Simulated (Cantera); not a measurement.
Cantera with NASA thermochemical tables; ideal gases at 1 bar, condensed phases pure. Values are per mole of reaction as written; species without (g) are pure solids or liquids, kept so even where they would boil at 1 bar. VN, VO: taken at fixed stoichiometry.

Between 1073 and 1173 K, where is each reaction favourable under standard conditions?
- 3 V + 2 NO₂(g) = 3 VO + N₂O(g)
- 2 N(g) + V₂O₄ = 2 O₂(g) + 2 VN
- 4 VN + 7 O₂(g) = 4 NO(g) + 2 V₂O₅


- 3 V + 2 NO₂(g) = 3 VO + N₂O(g): ΔG° is -1055 kJ at 1073 K and -1036 kJ at 1173 K; it stays negative (K > 1). ΔH° is -1251 kJ and ΔS° -183 J/K at 1173 K.
- 2 N(g) + V₂O₄ = 2 O₂(g) + 2 VN: ΔG° is 4 kJ at 1073 K and 3 kJ at 1173 K; it stays positive (K < 1). ΔH° is 15 kJ and ΔS° 10 J/K at 1173 K.
- 4 VN + 7 O₂(g) = 4 NO(g) + 2 V₂O₅: ΔG° is -1392 kJ at 1073 K and -1364 kJ at 1173 K; it stays negative (K > 1). ΔH° is -1699 kJ and ΔS° -286 J/K at 1173 K.
